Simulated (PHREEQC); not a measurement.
Predominance of Cd at 25 °C: total Cd 7e-06 mol/kgw, in an inert sodium salt; pH is set by adding NaOH or an inert acid, and the ionic strength runs from 0.0010 to 0.53 mol/kgw over the map. No CO2 enters from the air. The second axis is log10 of total C(4) in mol/kgw; Cd is present as Cd, under 0.21 atm of O2. Solids allowed: Cd(OH)2, Otavite. Others were left out.  Each point names the form that holds most of the Cd.

Model: ion-association model, wateq4f.dat, run in PHREEQC.

```
log total C(4) | pH from 4 to 13 in steps of 0.75
    -1 | 1  1  1  2  2  2  2  2  2  2  2  3  3
 -1.42 | 1  1  1  2  2  2  2  2  2  2  2  3  3
 -1.83 | 1  1  1  1  2  2  2  2  2  2  2  3  3
 -2.25 | 1  1  1  1  2  2  2  2  2  2  2  3  3
 -2.67 | 1  1  1  1  2  2  2  2  2  2  3  3  3
 -3.08 | 1  1  1  1  2  2  2  2  2  2  3  3  3
  -3.5 | 1  1  1  1  1  2  2  2  2  2  3  3  3
 -3.92 | 1  1  1  1  1  2  2  2  2  2  3  3  3
 -4.33 | 1  1  1  1  1  1  2  2  2  3  3  3  3
 -4.75 | 1  1  1  1  1  1  1  2  2  3  3  3  3
 -5.17 | 1  1  1  1  1  1  1  1  3  3  3  3  3
 -5.58 | 1  1  1  1  1  1  1  1  3  3  3  3  3
    -6 | 1  1  1  1  1  1  1  1  3  3  3  3  3
```

Key: 1 = Cd+2, 2 = Otavite (solid), 3 = Cd(OH)2 (solid).

Phases and species missing from the database can't appear, and slow reactions may keep a real system off this map.
